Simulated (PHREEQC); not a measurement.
PHREEQC input (ion-association model, phreeqc.dat):

```
SOLUTION 1
  temp 25
  units mmol/kgw
  pH 7 charge
  C(4) 0.12
  Na 3.52
  S(6) 1.7
END
USE solution 1
INCREMENTAL_REACTIONS true
KINETICS 1
  Pyrite
    -m0 0.049
    -parms 1.2 0.67 0.5 -0.11
  -steps 1.25e+06 1.25e+06 1.25e+06 1.25e+06 1.25e+06 1.25e+06 1.25e+06 1.25e+06 1.25e+06 1.25e+06 1.25e+06 1.25e+06 1.25e+06 1.25e+06 1.25e+06 1.25e+06
  -cvode true
EQUILIBRIUM_PHASES 1
  Hematite 0 0
  O2(g) -0.68 10
SELECTED_OUTPUT 1
  -reset false
  -pH true
  -pe true
  -ionic_strength true
  -water true
  -kinetic_reactants Pyrite
  -totals C Fe Na S C(-4) C(4) Fe(2) Fe(3) S(-2) S(6)
  -molalities H+ Na+ Fe+2 CO3-2 SO4-2 OH- O2 HCO3- CO2 (CO2)2
    HSO4- S-2 HS- H2S NaOH NaCO3- NaHCO3 NaSO4- FeOH+ Fe(OH)3-
    FeCO3 FeHCO3+ FeSO4 FeHSO4+ Fe(HS)2 Fe(HS)3- Fe+3 FeOH+2 Fe(OH)2+ Fe(OH)3
    Fe(OH)4- Fe(OH)2 Fe2(OH)2+4 Fe3(OH)4+5 FeSO4+ FeHSO4+2 Fe(SO4)2-
  -equilibrium_phases Hematite
  -saturation_indices Pyrite
PRINT
  -reset false
END
```

Selected output (columns that matter, 16 of 16 rows; time (s) added in front):

```
time (s)	pH	mu	C	Fe	Na	S	m_H+	m_Na+	m_SO4-2	m_OH-	Hematite	si_Pyrite	k_Pyrite	dk_Pyrite
1.25e+06	3.1229	0.0063876	0.00012	1.5435e-10	0.00352	0.0022259	0.00081287	0.0034939	0.0020808	1.4638e-11	0.00013147	-230.75	0.048737	-0.00026294
2.5e+06	2.848	0.0074032	0.00012	8.6309e-10	0.0035201	0.0026547	0.001538	0.003491	0.0023742	7.8188e-12	0.00023868	-229.56	0.048523	-0.00021441
3.75e+06	2.6928	0.0083314	0.00012	2.4982e-09	0.0035201	0.0030606	0.0022076	0.0034884	0.0026354	5.4961e-12	0.00034013	-228.86	0.04832	-0.0002029
5e+06	2.5847	0.009201	0.00012	5.403e-09	0.0035201	0.0034521	0.0028404	0.0034862	0.0028744	4.305e-12	0.000438	-228.37	0.048124	-0.00019575
6.25e+06	2.5021	0.010026	0.00012	9.8979e-09	0.0035201	0.0038332	0.0034455	0.0034841	0.0030965	3.5736e-12	0.00053326	-227.99	0.047933	-0.00019053
7.5e+06	2.4354	0.010816	0.00012001	1.6284e-08	0.0035202	0.0042061	0.0040285	0.0034823	0.0033047	3.0758e-12	0.00062647	-227.67	0.047747	-0.00018641
8.75e+06	2.3795	0.011575	0.00012001	2.4847e-08	0.0035202	0.0045721	0.004593	0.0034805	0.0035015	2.7134e-12	0.00071796	-227.41	0.047564	-0.00018301
1e+07	2.3315	0.012309	0.00012001	3.5857e-08	0.0035202	0.0049324	0.0051417	0.003479	0.0036883	2.4369e-12	0.00080801	-227.18	0.047384	-0.0001801
1.125e+07	2.2894	0.013021	0.00012001	4.9569e-08	0.0035202	0.0052875	0.0056765	0.0034775	0.0038665	2.2183e-12	0.00089678	-226.98	0.047206	-0.00017755
1.25e+07	2.252	0.013712	0.00012001	6.623e-08	0.0035202	0.0056382	0.006199	0.0034761	0.004037	2.0409e-12	0.00098441	-226.81	0.047031	-0.00017528
1.375e+07	2.2184	0.014386	0.00012001	8.6072e-08	0.0035203	0.0059847	0.0067106	0.0034747	0.0042008	1.8936e-12	0.001071	-226.65	0.046858	-0.00017324
1.5e+07	2.1878	0.015044	0.00012001	1.0932e-07	0.0035203	0.0063275	0.0072122	0.0034735	0.0043584	1.7692e-12	0.0011567	-226.5	0.046687	-0.00017137
1.625e+07	2.1599	0.015688	0.00012001	1.3619e-07	0.0035203	0.0066669	0.0077047	0.0034723	0.0045104	1.6627e-12	0.0012415	-226.36	0.046517	-0.00016964
1.75e+07	2.1341	0.016317	0.00012001	1.6689e-07	0.0035203	0.007003	0.0081888	0.0034712	0.0046573	1.5703e-12	0.0013255	-226.24	0.046349	-0.00016804
1.875e+07	2.1101	0.016935	0.00012001	2.0161e-07	0.0035203	0.0073362	0.0086652	0.0034701	0.0047995	1.4893e-12	0.0014088	-226.13	0.046182	-0.00016655
2e+07	2.0879	0.017541	0.00012001	2.4055e-07	0.0035204	0.0076665	0.0091344	0.0034691	0.0049374	1.4177e-12	0.0014913	-226.02	0.046017	-0.00016514
```
